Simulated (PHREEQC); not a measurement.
**Brackish or sea water**

Model water analysis in mmol/kgw, 25 °C, pH 6.3:

```
constituent           mmol/kgw
--------------------  --------
Na                        92.5
K                         4.95
Ca                        2.13
Mg                        6.81
Cl                         112
S(6)                     0.356
Alkalinity (meq/kgw)    0.0129
B                         1.86
Ba                        0.02
Sr                         1.1
```

Valence states are taken as typed.

The numbers come from PHREEQC with the Pitzer model, pitzer.dat.

```yaml
ionic_strength: 0.126 mol/kgw
specific_conductance: 11900 µS/cm
density: 1.002 g/cm³
osmotic_coefficient: 0.921
charge_balance_error: 2.1 %
```

```
species  molality  activity   log γ
-------  --------  --------  ------
Cl-         0.112    0.0842  -0.124
Na+        0.0925    0.0718  -0.110
Mg+2      0.00681   0.00246  -0.443
K+        0.00495   0.00377  -0.118
Ca+2      0.00213  0.000740  -0.459
B(OH)3    0.00186   0.00186   0.000
Sr+2      0.00110  0.000390  -0.450
```

Precipitation was switched off in this run. Examples of supersaturated solids here: Barite. Others may be too.
